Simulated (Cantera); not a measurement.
Input (Python, Cantera) and output of one run.

```python
import numpy as np
import cantera as ct

gas_names = [...]  # 151 gases of nasa_gas.yaml made of C, H, N, O, Si
cond_names = """
    C(gr) C6H6(L) C7H8(L) C8H18(L),n-octa H2O(s) H2O(L) Si(cr) Si(L) SiC(b) SiO2(Lqz) SiO2(hqz) SiO2(L)
    Si2N2O(s) Si3N4(a)
""".split()


# ... load() reads the species with a 1 bar reference pressure and builds the phases ...
atoms = {
    'SiC': {'Si': 1, 'C': 1},
    'N2O': {'N': 2, 'O': 1},
    'H2': {'H': 2},
}
top_T = {'C(gr)': 4500, 'SiC(b)': 3050, 'Si2N2O(s)': 2100, 'Si3N4(a)': 2400}  # K; cautious upper limits of use, not melting points


# ... equilibrate(T, P, feed) seeds the gas with the atoms and calls Mixture.equilibrate('TP', solver="vcs", rtol=1e-11, max_steps=5000) ...
results = []
P = 320000  # Pa
for T in [1000, 1100, 1200, 1300, 1400, 1500, 1600, 1700, 1800, 1900, 2000]:
    for m in [36, 110, 180, 250, 320, 400, 470, 540, 610, 690, 760, 830]:
        feed = {'SiC': 1, 'N2O': 2.5, 'H2': m}  # mol
        mix = equilibrate(T, P, feed)
        results.append((T, P, feed, dict(zip(mix.species_names, mix.species_moles))))

for T, P, feed, n in results:
    print(f"{T:7g} {feed['H2']:10.4g}  " + (" + ".join(c for c in cond_names if n.get(c, 0) > 1e-12) or "gas only"))
```

It prints:

```
   1000         36  SiO2(hqz)
   1000        110  SiO2(hqz)
   1000        180  SiO2(hqz)
   1000        250  SiO2(hqz)
   1000        320  SiO2(hqz)
   1000        400  SiO2(hqz)
   1000        470  SiO2(hqz)
   1000        540  SiO2(hqz)
   1000        610  SiO2(hqz)
   1000        690  SiO2(hqz)
   1000        760  SiO2(hqz)
   1000        830  SiO2(hqz)
   1100         36  SiO2(hqz)
   1100        110  SiO2(hqz)
   1100        180  SiO2(hqz)
   1100        250  SiO2(hqz)
   1100        320  SiO2(hqz)
   1100        400  SiO2(hqz)
   1100        470  SiO2(hqz)
   1100        540  SiO2(hqz)
   1100        610  SiO2(hqz)
   1100        690  SiO2(hqz)
   1100        760  SiO2(hqz)
   1100        830  SiO2(hqz)
   1200         36  SiO2(hqz)
   1200        110  SiO2(hqz)
   1200        180  SiO2(hqz)
   1200        250  SiO2(hqz)
   1200        320  SiO2(hqz)
   1200        400  SiO2(hqz)
   1200        470  SiO2(hqz)
   1200        540  SiO2(hqz)
   1200        610  SiO2(hqz)
   1200        690  SiO2(hqz)
   1200        760  SiO2(hqz)
   1200        830  SiO2(hqz)
   1300         36  SiO2(hqz)
   1300        110  SiO2(hqz)
   1300        180  SiO2(hqz)
   1300        250  SiO2(hqz)
   1300        320  SiO2(hqz)
   1300        400  SiO2(hqz)
   1300        470  SiO2(hqz)
   1300        540  SiO2(hqz)
   1300        610  SiO2(hqz)
   1300        690  SiO2(hqz)
   1300        760  SiO2(hqz)
   1300        830  SiO2(hqz)
   1400         36  SiO2(hqz) + Si2N2O(s)
   1400        110  SiO2(hqz) + Si2N2O(s)
   1400        180  SiO2(hqz) + Si2N2O(s)
   1400        250  SiO2(hqz) + Si2N2O(s)
   1400        320  SiO2(hqz) + Si2N2O(s)
   1400        400  SiO2(hqz) + Si2N2O(s)
   1400        470  SiO2(hqz) + Si2N2O(s)
   1400        540  SiO2(hqz) + Si2N2O(s)
   1400        610  SiO2(hqz) + Si2N2O(s)
   1400        690  SiO2(hqz) + Si2N2O(s)
   1400        760  SiO2(hqz) + Si2N2O(s)
   1400        830  SiO2(hqz) + Si2N2O(s)
   1500         36  SiO2(hqz) + Si2N2O(s)
   1500        110  SiO2(hqz) + Si2N2O(s)
   1500        180  SiO2(hqz) + Si2N2O(s)
   1500        250  SiO2(hqz) + Si2N2O(s)
   1500        320  SiO2(hqz) + Si2N2O(s)
   1500        400  SiO2(hqz) + Si2N2O(s)
   1500        470  SiO2(hqz) + Si2N2O(s)
   1500        540  SiO2(hqz) + Si2N2O(s)
   1500        610  SiO2(hqz) + Si2N2O(s)
   1500        690  SiO2(hqz) + Si2N2O(s)
   1500        760  SiO2(hqz) + Si2N2O(s)
   1500        830  SiO2(hqz) + Si2N2O(s)
   1600         36  SiO2(hqz) + Si2N2O(s)
   1600        110  SiO2(hqz) + Si2N2O(s)
   1600        180  SiO2(hqz) + Si2N2O(s)
   1600        250  SiO2(hqz) + Si2N2O(s)
   1600        320  SiO2(hqz) + Si2N2O(s)
   1600        400  SiO2(hqz) + Si2N2O(s)
   1600        470  SiO2(hqz) + Si2N2O(s)
   1600        540  SiO2(hqz) + Si2N2O(s)
   1600        610  SiO2(hqz) + Si2N2O(s)
   1600        690  SiO2(hqz) + Si2N2O(s)
   1600        760  SiO2(hqz) + Si2N2O(s)
   1600        830  SiO2(hqz) + Si2N2O(s)
   1700         36  SiO2(L) + Si2N2O(s)
   1700        110  SiO2(L) + Si2N2O(s)
   1700        180  SiO2(L) + Si2N2O(s)
   1700        250  SiO2(L) + Si2N2O(s)
   1700        320  SiO2(L) + Si2N2O(s)
   1700        400  SiO2(L) + Si2N2O(s)
   1700        470  SiO2(L) + Si2N2O(s)
   1700        540  SiO2(L) + Si2N2O(s)
   1700        610  SiO2(L) + Si2N2O(s)
   1700        690  SiO2(L) + Si2N2O(s)
   1700        760  SiO2(L) + Si2N2O(s)
   1700        830  SiO2(L) + Si2N2O(s)
   1800         36  SiO2(L) + Si2N2O(s)
   1800        110  SiO2(L) + Si2N2O(s)
   1800        180  SiO2(L) + Si2N2O(s)
   1800        250  SiO2(L) + Si2N2O(s)
   1800        320  SiO2(L) + Si2N2O(s)
   1800        400  SiO2(L)
   1800        470  SiO2(L)
   1800        540  SiO2(L)
   1800        610  SiO2(L)
   1800        690  SiO2(L)
   1800        760  SiO2(L)
   1800        830  SiO2(L)
   1900         36  SiO2(L) + Si2N2O(s)
   1900        110  SiO2(L)
   1900        180  SiO2(L)
   1900        250  SiO2(L)
   1900        320  SiO2(L)
   1900        400  gas only
   1900        470  gas only
   1900        540  gas only
   1900        610  gas only
   1900        690  gas only
   1900        760  gas only
   1900        830  gas only
   2000         36  SiO2(L)
   2000        110  SiO2(L)
   2000        180  gas only
   2000        250  gas only
   2000        320  gas only
   2000        400  gas only
   2000        470  gas only
   2000        540  gas only
   2000        610  gas only
   2000        690  gas only
   2000        760  gas only
   2000        830  gas only
```

These are equilibrium values from Cantera (NASA tables, ideal gas, pure condensed phases), not measurements of a reactor. Mutual solubility and eutectic melting of coexisting phases are not modelled. The tables hold silica as quartz up to 1696 K and as liquid above; real silica turns to tridymite and cristobalite and melts near 1996 K.
